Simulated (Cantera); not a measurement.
What does this Cantera script print?

```python
import numpy as np
import cantera as ct

gas = ct.Solution("gri30.yaml")
gas.TPX = 1575, 190000, {'C2H6': 0.0055, 'O2': 0.04, 'N2': 1}
reactor = ct.IdealGasConstPressureReactor(gas, energy="off", clone=False)
net = ct.ReactorNet([reactor])
net.rtol, net.atol = 1e-08, 1e-18
show = ['C2H6', 'O2', 'H', 'H2', 'CH3', 'H2O2']
times = np.geomspace(9e-06, 10, 13)

steps = ct.SolutionArray(gas, extra=["t"])
rows = []
print(f"{'t/s':>10s}{'T/K':>9s}{'P/Pa':>11s}" + "".join(f"{s:>11s}" for s in show))
for t in times:
    while net.time < t:
        t_next = net.step()
        steps.append(gas.state, t=t_next)
    rows.append([np.interp(t, steps.t, y) for y in (steps.T, steps.P, *steps(*show).X.T)])
    print(f"{t:10.3e}{rows[-1][0]:9.1f}{rows[-1][1]:11.4g}" + "".join(f"{x:11.3e}" for x in rows[-1][2:]))
rate = np.gradient(steps.T, steps.t)
print("integrator steps:", len(steps.t))
if steps.T.max() > steps.T[0] + 200:
    print(f"time of steepest temperature rise: {steps.t[rate.argmax()]:.4e} s")
gas.TPX = 1575, 190000, {'C2H6': 0.0055, 'O2': 0.04, 'N2': 1}
gas.equilibrate("TP")
print(f"equilibrium (TP): T = {gas.T:.1f} K  " + "  ".join(f"{s} {gas[s].X[0]:.3e}" for s in show))
```

Result:

```
       t/s      T/K       P/Pa       C2H6         O2          H         H2        CH3       H2O2
 9.000e-06   1575.0    1.9e+05  5.081e-03  3.823e-02  1.027e-05  2.437e-05  2.274e-04  1.903e-09
 2.871e-05   1575.0    1.9e+05  2.635e-03  3.696e-02  1.515e-04  1.242e-03  5.368e-04  5.587e-07
 9.159e-05   1575.0    1.9e+05  2.072e-14  2.281e-02  1.674e-03  7.949e-04  1.558e-08  2.981e-07
 2.922e-04   1575.0    1.9e+05 -4.458e-27  2.070e-02  6.348e-04  4.163e-04  5.063e-17  2.166e-07
 9.322e-04   1575.0    1.9e+05  2.363e-21  1.992e-02  6.061e-05  9.230e-05  9.621e-19  8.395e-08
 2.974e-03   1575.0    1.9e+05  5.148e-27  1.978e-02  3.546e-06  1.383e-05 -2.773e-18  2.066e-08
 9.487e-03   1575.0    1.9e+05 -5.820e-31  1.978e-02  2.298e-07  2.173e-06  1.903e-19  4.354e-09
 3.026e-02   1575.0    1.9e+05 -3.294e-33  1.978e-02  3.161e-08  5.636e-07 -3.844e-20  1.303e-09
 9.655e-02   1575.0    1.9e+05  4.746e-38  1.978e-02  1.933e-08  4.029e-07  4.508e-24  9.617e-10
 3.080e-01   1575.0    1.9e+05  2.924e-47  1.978e-02  1.924e-08  4.017e-07  5.374e-28  9.591e-10
 9.826e-01   1575.0    1.9e+05 -9.381e-47  1.978e-02  1.924e-08  4.017e-07  7.788e-29  9.591e-10
 3.135e+00   1575.0    1.9e+05 -1.811e-48  1.978e-02  1.924e-08  4.017e-07  1.394e-29  9.591e-10
 1.000e+01   1575.0    1.9e+05 -1.300e-49  1.978e-02  1.924e-08  4.017e-07  1.249e-29  9.591e-10
integrator steps: 2021
equilibrium (TP): T = 1575.0 K  C2H6 5.253e-54  O2 1.949e-02  H 1.931e-08  H2 4.047e-07  CH3 2.106e-29  H2O2 9.521e-10
```

Computed with Cantera and GRI-Mech 3.0 (53 species, 325 reactions). The temperature is held fixed by assumption; the heat of reaction is taken as removed at once.
